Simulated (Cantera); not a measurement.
Input: 1 mol SiC, 0.001 mol O₂, 130 mol N₂.

Cantera equilibrium calculation (NASA polynomials, part measured and part estimated; ideal gas, pure solids and liquids). Candidate condensed phases: C, Si, SiC, SiO₂, Si₂N₂O, Si₃N₄; 34 gas species. N₂ is the only nitrogen source here; it is nearly inert below about 1500 K, so the nitride shown seldom forms there in practice. Mutual solubility and eutectic melting of coexisting phases are not modelled. The numbers say what is thermodynamically allowed, not how fast it happens.

Q: What condenses at these points (T in °C, P in Pa): (1525, 1000000); (1325, 1000000); (1125, 0.10); (1375, 4600); (1175, 1000000); (1475, 22); (1125, 1.5); (1575, 0.10)?

A: 
```tsv
T (°C)	P in Pa	condensed phases	Si condensed (%)
1525	1000000	C + Si₃N₄	100.0
1325	1000000	C + Si₃N₄	100.0
1125	0.10	SiC	99.8
1375	4600	SiC + Si₃N₄	100.0
1175	1000000	C + Si₂N₂O + Si₃N₄	100.0
1475	22	C + SiC	98.3
1125	1.5	SiC	99.9
1575	0.10	C	0.0
```
